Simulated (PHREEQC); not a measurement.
Part of a PHREEQC output (Pitzer model, pitzer.dat) (species under 1e-09 mol/kgw left out):

```
Initial solution 1.

-----------------------------Solution composition------------------------------

	Elements           Molality       Moles

	K                 5.600e-01   5.600e-01
	S(6)              3.780e+00   3.780e+00
	Si                1.800e-03   1.800e-03

----------------------------Description of solution----------------------------

                                       pH  =  -1.310      Charge balance
                                       pe  =   4.000
    Specific Conductance (µS/cm,  25°C)  = 570839
                        Density (g/cm³)  =   1.20091
                               Volume (L)  =   1.15932
                        Activity of water  =   0.813
                 Ionic strength (mol/kgw)  =   4.806e+00
                       Mass of water (kg)  =   1.000e+00
                 Total alkalinity (eq/kg)  =  -7.000e+00
                       Temperature (°C)  =  25.00
                  Electrical balance (eq)  =  -5.275e-10
 Percent error, 100*(Cat-|An|)/(Cat+|An|)  =  -0.00
                               Iterations  =  27
                         Gamma iterations  =   7
                      Osmotic coefficient  =   1.42637
                         Density of water  =   0.99704
                                  Total H  = 1.180196e+02
                                  Total O  = 7.063342e+01

----------------------------Distribution of species----------------------------

                                                    MacInnes  MacInnes
                                MacInnes       Log       Log       Log    mole V
   Species          Molality    Activity  Molality  Activity     Gamma  cm³/mol

   H+              3.733e+00   2.042e+01     0.572     1.310     0.738      0.00
   H2O             5.551e+01   8.126e-01     1.744    -0.090     0.000     18.07
K             5.600e-01
   K+              5.600e-01   6.139e-01    -0.252    -0.212     0.040     11.60
S(6)          3.780e+00
   HSO4-           3.267e+00   2.202e+00     0.514     0.343    -0.171     41.90
   SO4-2           5.129e-01   1.132e-03    -0.290    -2.946    -2.656     25.09
Si            1.800e-03
   H4SiO4          1.800e-03   1.706e-03    -2.745    -2.768    -0.023     52.08

------------------------------Saturation indices-------------------------------

  Phase               SI** log IAP   log K(298 K,   1 atm)

  Arcanite         -1.49     -3.37   -1.88  K2SO4
  Chalcedony        0.96     -2.59   -3.55  SiO2
  H2O(g)           -1.59     -0.09    1.50  H2O
  Misenite         -3.65    -14.46  -10.81  K8H6(SO4)7
  Quartz            1.39     -2.59   -3.98  SiO2
  SiO2(a)           0.07     -2.59   -2.66  SiO2

**For a gas, SI = log10(fugacity). Fugacity = pressure * phi / 1 atm.
  For ideal gases, phi = 1.
```

Q: What share of the S does its main species hold, and what mean charge does dissolved S carry?

A: HSO4- holds 86 % of the S; over all its species the charge per S is -1.14.

This is a speciation only: nothing precipitates in the calculation. The solution is supersaturated, for example in SiO2(a), so a real one may precipitate; this is no full list. Species that the database lacks are ignored. In brines, pH and single-ion activities rest on the MacInnes convention. Rows of some solids may be left out of the saturation table. The pe isn't typed and stays at its default of 4, so the indices of metals, sulfur and redox gases mean little.
